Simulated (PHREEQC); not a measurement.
PHREEQC input (ion-association model, phreeqc.dat):

```
SOLUTION 1
  temp 25
  units mol/kgw
  pH 7 charge
  N(5) 0.000114
  Ca 5.7e-05
  P 0.028
  Na 0.056
END
```

Output (species under 1e-10 mol/kgw left out):

```
Initial solution 1.

-----------------------------Solution composition------------------------------

	Elements           Molality       Moles

	Ca                5.700e-05   5.700e-05
	N(5)              1.140e-04   1.140e-04
	Na                5.600e-02   5.600e-02
	P                 2.800e-02   2.800e-02

----------------------------Description of solution----------------------------

                                       pH  =   9.204      Charge balance
                                       pe  =   4.000
    Specific Conductance (µS/cm,  25°C)  = 4308
                        Density (g/cm³)  =   1.00082
                               Volume (L)  =   1.00316
                        Activity of water  =   0.999
                 Ionic strength (mol/kgw)  =   8.169e-02
                       Mass of water (kg)  =   1.000e+00
                 Total alkalinity (eq/kg)  =   2.800e-02
                       Temperature (°C)  =  25.00
                  Electrical balance (eq)  =  -9.351e-17
 Percent error, 100*(Cat-|An|)/(Cat+|An|)  =  -0.00
                               Iterations  =  11
                                  Total H  = 1.110405e+02
                                  Total O  = 5.561858e+01

----------------------------Distribution of species----------------------------

                                               Log       Log       Log    mole V
   Species          Molality    Activity  Molality  Activity     Gamma  cm³/mol

   OH-             2.084e-05   1.618e-05    -4.681    -4.791    -0.110     -3.78
   H+              7.491e-10   6.245e-10    -9.125    -9.204    -0.079      0.00
   H2O             5.551e+01   9.986e-01     1.744    -0.001     0.000     18.07
Ca            5.700e-05
   CaPO4-          4.402e-05   3.523e-05    -4.356    -4.453    -0.097     (0)
   CaHPO4          9.127e-06   9.300e-06    -5.040    -5.032     0.008     (0)
   Ca+2            3.843e-06   1.590e-06    -5.415    -5.799    -0.383    -17.49
   CaH2PO4+        5.454e-09   4.365e-09    -8.263    -8.360    -0.097     (0)
   CaOH+           5.321e-10   4.219e-10    -9.274    -9.375    -0.101     (0)
N(5)          1.140e-04
   NO3-            1.140e-04   8.773e-05    -3.943    -4.057    -0.114     29.74
Na            5.600e-02
   Na+             5.486e-02   4.371e-02    -1.261    -1.359    -0.099     -1.13
   NaHPO4-         1.136e-03   9.094e-04    -2.944    -3.041    -0.097     39.39
P             2.800e-02
   HPO4-2          2.661e-02   1.067e-02    -1.575    -1.972    -0.397      7.67
   NaHPO4-         1.136e-03   9.094e-04    -2.944    -3.041    -0.097     39.39
   H2PO4-          1.341e-04   1.073e-04    -3.873    -3.969    -0.097     33.54
   PO4-3           6.925e-05   7.703e-06    -4.160    -5.113    -0.954    -21.16
   CaPO4-          4.402e-05   3.523e-05    -4.356    -4.453    -0.097     (0)
   CaHPO4          9.127e-06   9.300e-06    -5.040    -5.032     0.008     (0)
   CaH2PO4+        5.454e-09   4.365e-09    -8.263    -8.360    -0.097     (0)

------------------------------Saturation indices-------------------------------

  Phase               SI** log IAP   log K(298 K,   1 atm)

  H2(g)           -26.46    -29.56   -3.10  H2
  H2O(g)           -1.50     -0.00    1.50  H2O
  Hydroxyapatite    5.33      1.91   -3.42  Ca5(PO4)3OH
  O2(g)           -30.37    -33.26   -2.89  O2

**For a gas, SI = log10(fugacity). Fugacity = pressure * phi / 1 atm.
  For ideal gases, phi = 1.
```

No solid was allowed to form. The solution is supersaturated, for example in Hydroxyapatite, so a real one may precipitate; this is no full list. Rows of some solids may be left out of the saturation table. The pe isn't typed and stays at its default of 4, so the indices of metals, sulfur and redox gases mean little.
